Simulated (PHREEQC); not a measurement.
# Acid mine or pickling water

A made-up water analysis in mmol/kgw, 25 °C, pH 3.04, pe 9.4:

```csv
constituent,mmol/kgw
Na,121
K,10
Ca,1.48
Mg,4.97
Cl,11.3
S(6),64.7
Sr,1.23
Mn(2),0.0193
N(5),0.0161
```

Valence states are taken as typed.

The numbers come from PHREEQC with the ion-association model, wateq4f.dat.

Precipitation was switched off in this run.

Estimate the ionic strength, charge-balance error.

ionic strength 0.179 mol/kgw; charge-balance error 3.4 %.

In which forms is Na present?

Na+ 93 %, NaSO4- 7.0 % of the Na.

Examples of supersaturated solids here: Celestite. Others may be too.
